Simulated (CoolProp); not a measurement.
The fluid at 293.15 K and 6.43 MPa (liquid) is heated at constant pressure to 410.9 K. The same conditions are run with several fluids, on thermodynamics alone (safety and materials aside).

Computed with CoolProp (reference Helmholtz-energy equation of state of each fluid (hydrogen chloride: Thol 2018; CHF3 (R23): Penoncello 2003; R125: Lemmon 2005; dodecamethylpentasiloxane (MD3M): Thol 2019; R13: Platzer 1990)). The equations of Platzer and Polt are older, rougher fits.

### Question
Rank hydrogen chloride, CHF3 (R23), R125, dodecamethylpentasiloxane (MD3M), R13 by heat (kJ/kg), highest first.

### Answer
hydrogen chloride (391), CHF3 (R23) (226), dodecamethylpentasiloxane (MD3M) (215), R125 (195), R13 (161)

| fluid | final phase | final density (kg/m³) |
|---|---|---|
| hydrogen chloride | gas | 79.7 |
| CHF3 (R23) | supercritical | 155 |
| R125 | supercritical | 334 |
| dodecamethylpentasiloxane (MD3M) | liquid | 776 |
| R13 | supercritical | 241 |
